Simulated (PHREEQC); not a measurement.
Predominance of Ag at 10 °C: total Ag 1e-05 mol/kgw, F 0.00014, in an inert sodium salt; pH is set by adding NaOH or an inert acid, and the ionic strength runs from 0.10 to 0.23 mol/kgw over the map. No CO2 enters from the air. The second axis is pe, inside the stability field of water, with full redox equilibrium. The run lets Ag2O, AgMetal precipitate or redissolve, and no other solid.  Each point names the form that holds most of the Ag.

Equilibrium calculation in PHREEQC: ion-association model, wateq4f.dat.

**Question.** Which form predominates at each of these points? (1) pH 1, pe 12.5 (Eh 0.70 V); (2) pH 4, pe 11 (Eh 0.62 V); (3) pH 3, pe -1 (Eh -0.06 V); (4) pH 9, pe 0.5 (Eh 0.03 V).

**Answer.** (1) Ag+; (2) Ag+; (3) AgMetal (solid); (4) AgMetal (solid).

Phases and species missing from the database can't appear, and slow reactions may keep a real system off this map. Constants without temperature data keep their 25 °C values here.
